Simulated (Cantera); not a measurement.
Thermodynamics of aluminium nitride and oxide growth, feed Al(CH₃)₃ + O₂ + N₂

Input: 1 mol Al(CH₃)₃, a varied amount of O₂, 60 mol N₂, at 3100 Pa.

Cantera equilibrium calculation (NASA polynomials, part measured and part estimated; ideal gas, pure solids and liquids). Candidate condensed phases: Al, AlN, Al₂O₃, C, C₆H₆, C₇H₈, C₈H₁₈, H₂O; 148 gas species. The feed counts by its element totals alone. Mutual solubility and eutectic melting of coexisting phases are not modelled. The numbers say what is thermodynamically allowed, not how fast it happens.

Map the stable condensed phases over T = 1000, 1025, 1050, 1075, 1100, 1125, 1150, 1175, 1200, 1225 °C and n(O₂) in mol = 0.36, 0.51, 0.66, 0.8, 0.95, 1.1, 1.2, 1.4, 1.5, 1.7.


```
T in °C \ n(O₂) in mol
         0.36 0.51 0.66  0.8 0.95  1.1  1.2  1.4  1.5  1.7
   1225     A    A    A    A    A    A    A    A    B    B
   1200     A    A    A    A    A    A    A    A    B    B
   1175     A    A    A    A    A    A    A    A    B    B
   1150     A    A    A    A    A    A    A    A    B    B
   1125     A    A    A    A    A    A    A    C    C    C
   1100     A    A    A    A    C    C    C    C    C    D
   1075     A    A    C    C    C    C    C    D    D    D
   1050     A    C    C    C    C    C    D    D    D    D
   1025     C    C    C    C    C    D    D    D    D    D
   1000     C    C    C    C    D    D    D    D    D    D
```
A: AlN + C; B: AlN + Al₂O₃; C: AlN + Al₂O₃ + C; D: Al₂O₃ + C.
